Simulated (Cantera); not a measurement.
Cantera run, input and output.

```python
import numpy as np
import cantera as ct

gas = ct.Solution("gri30.yaml")
gas.TPX = 2050, 1900000, {'CH4': 1, 'H2O': 4.5}
inlet = ct.Reservoir(gas, clone=True)

reactor = ct.IdealGasConstPressureReactor(gas, energy="off", clone=False)
exhaust = ct.Reservoir(gas, clone=True)
tau = [8.4, 2.4, 0.7, 0.2, 0.058, 0.017, 0.0048, 0.0014][0]
for a, b in ((inlet, reactor), (reactor, exhaust)):
    ct.MassFlowController(a, b, mdot=lambda t: reactor.mass / tau)
net = ct.ReactorNet([reactor])
show = ['CH4', 'H2O', 'CH2O', 'CH3', 'H2O2', 'O', 'C2H4']

rows = []
print(f"{'tau/s':>10s}{'T/K':>9s}" + "".join(f"{s:>11s}" for s in show))
for tau in [8.4, 2.4, 0.7, 0.2, 0.058, 0.017, 0.0048, 0.0014]:
    net.initial_time = 0.0
    net.advance(30 * tau)
    before = gas.X
    net.advance(40 * tau)
    drift = np.max(np.abs(gas.X - before) / (gas.X + 1e-9))
    rows.append([gas.T, *gas[show].X, drift])
    print(f"{tau:10.3e}{gas.T:9.1f}" + "".join(f"{x:11.3e}" for x in gas[show].X))
```

It prints:

```
     tau/s      T/K        CH4        H2O       CH2O        CH3       H2O2          O       C2H4
 8.400e+00   2050.0  2.121e-05  4.426e-01  3.634e-07  3.331e-07  4.231e-10  2.256e-08  6.916e-10
 2.400e+00   2050.0  7.365e-05  4.427e-01  3.798e-07  1.155e-06  4.220e-10  2.249e-08  7.901e-09
 7.000e-01   2050.0  2.503e-04  4.430e-01  4.350e-07  3.913e-06  4.201e-10  2.237e-08  8.944e-08
 2.000e-01   2050.0  8.427e-04  4.442e-01  6.215e-07  1.315e-05  4.205e-10  2.232e-08  1.002e-06
 5.800e-02   2050.0  2.566e-03  4.481e-01  1.181e-06  4.016e-05  4.303e-10  2.257e-08  9.143e-06
 1.700e-02   2050.0  6.619e-03  4.595e-01  2.633e-06  1.050e-04  4.644e-10  2.331e-08  5.851e-05
 4.800e-03   2050.0  1.437e-02  4.889e-01  6.194e-06  2.356e-04  5.624e-10  2.472e-08  2.472e-04
 1.400e-03   2050.0  2.565e-02  5.429e-01  1.427e-05  4.478e-04  7.870e-10  2.690e-08  6.234e-04
```

Computed with Cantera and GRI-Mech 3.0 (53 species, 325 reactions). The pressure lies above the range GRI-Mech 3.0 was tuned for (to about 10 atm).
